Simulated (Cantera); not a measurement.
What does this Cantera script print?

```python
import numpy as np
import cantera as ct

gas = ct.Solution("gri30.yaml")
gas.TPX = 1723, 41000, {'CH4': 1, 'H2': 0.041, 'O2': 2.15, 'N2': 8.08}
reactor = ct.IdealGasConstPressureReactor(gas, energy="on", clone=False)
net = ct.ReactorNet([reactor])
net.rtol, net.atol = 1e-08, 1e-16
show = ['CH4', 'H2', 'O2', 'CH2O', 'H2O2']
times = np.geomspace(1e-06, 0.6, 13)

steps = ct.SolutionArray(gas, extra=["t"])
rows = []
print(f"{'t/s':>10s}{'T/K':>9s}{'P/Pa':>11s}" + "".join(f"{s:>11s}" for s in show))
for t in times:
    while net.time < t:
        t_next = net.step()
        steps.append(gas.state, t=t_next)
    rows.append([np.interp(t, steps.t, y) for y in (steps.T, steps.P, *steps(*show).X.T)])
    print(f"{t:10.3e}{rows[-1][0]:9.1f}{rows[-1][1]:11.4g}" + "".join(f"{x:11.3e}" for x in rows[-1][2:]))
rate = np.gradient(steps.T, steps.t)
print("integrator steps:", len(steps.t))
if steps.T.max() > steps.T[0] + 200:
    print(f"time of steepest temperature rise: {steps.t[rate.argmax()]:.4e} s")
gas.TPX = 1723, 41000, {'CH4': 1, 'H2': 0.041, 'O2': 2.15, 'N2': 8.08}
gas.equilibrate("HP")
print(f"equilibrium (HP): T = {gas.T:.1f} K  " + "  ".join(f"{s} {gas[s].X[0]:.3e}" for s in show))
```

Output:

```
       t/s      T/K       P/Pa        CH4         H2         O2       CH2O       H2O2
 1.000e-06   1723.0    4.1e+04  8.872e-02  3.638e-03  1.908e-01  2.780e-09  1.081e-09
 3.030e-06   1723.0    4.1e+04  8.872e-02  3.639e-03  1.908e-01  3.561e-08  7.661e-09
 9.184e-06   1722.9    4.1e+04  8.871e-02  3.641e-03  1.907e-01  4.261e-07  3.871e-08
 2.783e-05   1722.8    4.1e+04  8.866e-02  3.648e-03  1.907e-01  4.883e-06  1.338e-07
 8.434e-05   1722.6    4.1e+04  8.838e-02  3.678e-03  1.906e-01  6.514e-05  3.399e-07
 2.556e-04   1735.0    4.1e+04  8.264e-02  5.024e-03  1.871e-01  1.499e-03  2.528e-06
 7.746e-04   2637.7    4.1e+04  2.170e-16  2.193e-02  3.445e-02  1.142e-10  1.082e-07
 2.347e-03   2731.2    4.1e+04  4.557e-16  1.982e-02  3.104e-02  1.372e-10  1.644e-07
 7.114e-03   2727.5    4.1e+04  4.911e-16  2.001e-02  2.898e-02  1.403e-10  1.594e-07
 2.156e-02   2726.7    4.1e+04  4.968e-16  2.005e-02  2.862e-02  1.408e-10  1.584e-07
 6.533e-02   2726.7    4.1e+04  4.968e-16  2.005e-02  2.862e-02  1.408e-10  1.583e-07
 1.980e-01   2726.7    4.1e+04  4.968e-16  2.005e-02  2.862e-02  1.408e-10  1.583e-07
 6.000e-01   2726.7    4.1e+04  4.968e-16  2.005e-02  2.862e-02  1.408e-10  1.583e-07
integrator steps: 1639
time of steepest temperature rise: 3.7139e-04 s
equilibrium (HP): T = 2726.7 K  CH4 6.739e-16  H2 2.005e-02  O2 2.862e-02  CH2O 1.408e-10  H2O2 1.583e-07
```

Cantera simulation using GRI-Mech 3.0 (53 species, 325 reactions); the numbers are that mechanism's predictions, not measurements.
